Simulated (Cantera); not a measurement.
Cantera run:

```python
import numpy as np
import cantera as ct

gas_names = """
    NO2 NO N TiCL3 TiO
""".split()
cond_names = """
    TiO(a) TiO(b) TiO(L) Ti4O7(s) Ti4O7(L) Ti(a) Ti(b) Ti(L) TiO2(ru) TiO2(L) TiCL2(s)
""".split()


def load(file, names, dense=False):
    # The tables refer to 1 bar. Condensed volumes are neglected.
    table = {s.name: s for s in ct.Species.list_from_file(file)}
    out = []
    for n in names:
        d = dict(table[n].input_data)
        d["thermo"] = dict(d["thermo"], **{"reference-pressure": 1e5})
        if dense:
            d["equation-of-state"] = {"model": "constant-volume", "density": "1e6 g/cm^3"}
        out.append(ct.Species.from_dict(d))
    return out


species = {s.name: s for s in load("nasa_gas.yaml", gas_names) + load("nasa_condensed.yaml", cond_names)}
# Each term lists the table entries of one substance; the one whose range holds T is used.
reactions = {
    '7 TiO = Ti4O7 + 3 Ti':
        [(-7, ['TiO(a)', 'TiO(b)', 'TiO(L)']), (1, ['Ti4O7(s)', 'Ti4O7(L)']), (3, ['Ti(a)', 'Ti(b)', 'Ti(L)'])],
    'Ti4O7 + NO2(g) = 4 TiO2 + NO(g)':
        [(-1, ['Ti4O7(s)', 'Ti4O7(L)']), (-1, ['NO2']), (4, ['TiO2(ru)', 'TiO2(L)']), (1, ['NO'])],
    '3 TiCl2 + NO(g) = N(g) + 2 TiCl3(g) + TiO(g)':
        [(-3, ['TiCL2(s)']), (-1, ['NO']), (1, ['N']), (2, ['TiCL3']), (1, ['TiO'])],
}


def pick(names, T):
    return next(species[n] for n in names if species[n].thermo.min_temp <= T <= species[n].thermo.max_temp)


results = []
for label, terms in reactions.items():
    print(label)
    print("     T/K   dH/kJ  dS/(J/K)   dG/kJ   log10 K")
    for T in [448, 548, 648, 748, 848, 948, 1048, 1148]:
        used = [(nu, pick(names, T)) for nu, names in terms]
        dH = sum(nu * s.thermo.h(T) for nu, s in used) / 1e6
        dS = sum(nu * s.thermo.s(T) for nu, s in used) / 1e3
        dG = dH - T * dS / 1e3
        logK = -dG * 1e6 / (ct.gas_constant * T * np.log(10))
        results.append((label, T, dH, dS, dG, logK, [s.name for _, s in used]))
        print(f"{T:8g} {dH:8.1f} {dS:8.1f} {dG:8.1f} {logK:8.2f}")
```

It prints:

```
7 TiO = Ti4O7 + 3 Ti
     T/K   dH/kJ  dS/(J/K)   dG/kJ   log10 K
     448    394.8     49.4    372.7   -43.46
     548    395.2     50.1    367.7   -35.05
     648    395.2     50.1    362.7   -29.24
     748    394.8     49.5    357.7   -24.98
     848    393.9     48.4    352.8   -21.73
     948    392.4     46.7    348.1   -19.18
    1048    390.4     44.7    343.5   -17.12
    1148    389.3     43.7    339.1   -15.43
Ti4O7 + NO2(g) = 4 TiO2 + NO(g)
     T/K   dH/kJ  dS/(J/K)   dG/kJ   log10 K
     448   -317.1    -26.1   -305.4    35.61
     548   -317.4    -26.7   -302.8    28.86
     648   -318.1    -27.8   -300.1    24.19
     748   -319.0    -29.1   -297.2    20.75
     848   -320.1    -30.5   -294.2    18.12
     948   -321.4    -31.9   -291.1    16.04
    1048   -322.8    -33.4   -287.8    14.35
    1148   -324.4    -34.8   -284.4    12.94
3 TiCl2 + NO(g) = N(g) + 2 TiCl3(g) + TiO(g)
     T/K   dH/kJ  dS/(J/K)   dG/kJ   log10 K
     448    897.7    531.9    659.5   -76.89
     548    893.8    523.9    606.7   -57.83
     648    889.5    516.7    554.7   -44.71
     748    884.8    510.0    503.4   -35.15
     848    879.6    503.5    452.7   -27.88
     948    874.0    497.2    402.6   -22.19
    1048    867.7    490.9    353.2   -17.61
    1148    860.9    484.7    304.5   -13.85
```

Standard-state values (1 bar) from the NASA 1993 polynomials, evaluated with Cantera. TiO: taken at fixed stoichiometry. Condensed species are held in their standard states even where they would react or evaporate.
